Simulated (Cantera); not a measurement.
Reactions in the system C-Cl-H-Ti

Standard-state values (1 bar) from the NASA 1993 polynomials, evaluated with Cantera. Values are per mole of reaction as written; species without (g) are pure solids or liquids, kept so even where they would boil at 1 bar. TiC: taken at fixed stoichiometry.

5 H2(g) + 2 TiC + 2 CHCl3(g) ⇌ 2 TiCl3 + 2 C2H6(g)

```tsv
T (K)	ΔH° (kJ)	ΔS° (J/K)	ΔG° (kJ)	log10 K
598	-1049.9	-585.4	-699.9	61.13
648	-1051.3	-587.6	-670.5	54.05
698	-1052.3	-589.1	-641.1	47.98
748	-1053.0	-590.1	-611.6	42.71
798	-1053.5	-590.7	-582.1	38.10
848	-1053.7	-590.9	-552.6	34.04
```

8 Cl(g) + 2 TiC + 3 H2(g) ⇌ 2 TiCl3(g) + 2 CH3Cl(g)

```tsv
T (K)	ΔH° (kJ)	ΔS° (J/K)	ΔG° (kJ)	log10 K
598	-1871.9	-723.6	-1439.2	125.71
648	-1875.6	-729.5	-1402.8	113.08
698	-1879.0	-734.6	-1366.2	102.24
748	-1882.2	-739.1	-1329.4	92.83
798	-1885.2	-742.9	-1292.3	84.59
848	-1887.9	-746.2	-1255.1	77.31
```
